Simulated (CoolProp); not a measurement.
The fluid at 416.2 K and 0.42 MPa flows at 1.3 m/s in a round tube of 12.7 mm bore and 1.5 µm roughness, fully developed (64/Re and Nu = 3.66 if laminar; Colebrook and Gnielinski if turbulent). The same conditions are run with several fluids, on thermodynamics alone (safety and materials aside).

Model: reference Helmholtz-energy equation of state of each fluid (CHF3 (R23): Penoncello 2003; R141b: Lemmon 2006; C2F6 (R116): Lemmon 2006), in CoolProp.

```csv
fluid,Reynolds number,Darcy friction factor,pressure drop (Pa/m),heat-transfer coefficient (W/(m² K)),mass flow (kg/h)
CHF3 (R23),(withheld),0.0341,19.5,(withheld),(withheld)
R141b,19200,(withheld),26.4,72.6,8.89
C2F6 (R116),14400,(withheld),(withheld),(withheld),10.1
```

Problem. Complete the blanks.

Solution. 
- CHF3 (R23), Reynolds number: 7010
- CHF3 (R23), heat-transfer coefficient (W/(m² K)): 39.1
- CHF3 (R23), mass flow (kg/h): 5.09
- R141b, Darcy friction factor: 0.0264
- C2F6 (R116), Darcy friction factor: 0.0283
- C2F6 (R116), pressure drop (Pa/m): 32.0
- C2F6 (R116), heat-transfer coefficient (W/(m² K)): 78.0

Transport values come from each fluid's own correlations; those of R141b, C2F6 (R116) are estimates that may be off by 10 % or more.
